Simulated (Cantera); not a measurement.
Feed: 1 mol HMDSO, a varied amount of O2, at 20.0 mbar.

Cantera equilibrium calculation (NASA polynomials, part measured and part estimated; ideal gas, pure solids and liquids). Candidate condensed phases: C, C6H6, C7H8, C8H18, H2O, Si, SiC, SiO2; 123 gas species. The feed counts by its element totals alone. Mutual solubility and eutectic melting of coexisting phases are not modelled. The tables hold silica as quartz up to 1696 K and as liquid above; real silica turns to tridymite and cristobalite and melts near 1996 K. The numbers say what is thermodynamically allowed, not how fast it happens.

**Question.** What condenses at these points (T in K, n(O2) in mol): (1073, 4.3); (1448, 0.95); (1298, 0.099); (923, 9.2); (1298, 4.3); (848, 4.3); (1448, 4.3); (1298, 0.45)?

**Answer.** 
| T (K) | n(O2) in mol | condensed phases | Si condensed (%) |
|---|---|---|---|
| 1073 | 4.3 | C + SiO2 | 100.0 |
| 1448 | 0.95 | C + SiC | 99.8 |
| 1298 | 0.099 | C + SiC + SiO2 | 100.0 |
| 923 | 9.2 | SiO2 | 100.0 |
| 1298 | 4.3 | C + SiO2 | 100.0 |
| 848 | 4.3 | C + SiO2 | 100.0 |
| 1448 | 4.3 | SiC + SiO2 | 99.4 |
| 1298 | 0.45 | C + SiC + SiO2 | 100.0 |
